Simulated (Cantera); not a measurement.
A perfectly stirred reactor is fed with 2.95 % CH4, 95.2 % H2, 1.43 % CO2, 0.381 % N2, at 5300 Pa; it is held at 2000 K, and followed from long to short residence time.

Model: GRI-Mech 3.0 (53 species, 325 reactions), integrated in Cantera. GRI-Mech 3.0 stops at C3 and has no aromatics, soot or wall deposition, so with more carbon than oxygen in the feed, carbon stays in small species such as C2H2 where larger ones or solid carbon would form.

**Question.** Predict: x(CH4) at τ = 0.760 s; x(H2) at τ = 0.760 s; x(CO2) at τ = 0.760 s; x(HCO) at τ = 0.760 s; x(CH4) at τ = 37.0 ms; x(H2) at τ = 37.0 ms; x(CO2) at τ = 37.0 ms; x(HCO) at τ = 37.0 ms.

**Answer.** 
```
Property                  Value
---------------------  --------
x(CH4) at τ = 0.760 s   0.00203
x(H2) at τ = 0.760 s      0.951
x(CO2) at τ = 0.760 s   6.87e-5
x(HCO) at τ = 0.760 s   4.86e-9
x(CH4) at τ = 37.0 ms   0.00944
x(H2) at τ = 37.0 ms      0.945
x(CO2) at τ = 37.0 ms  0.000946
x(HCO) at τ = 37.0 ms   1.44e-8
```
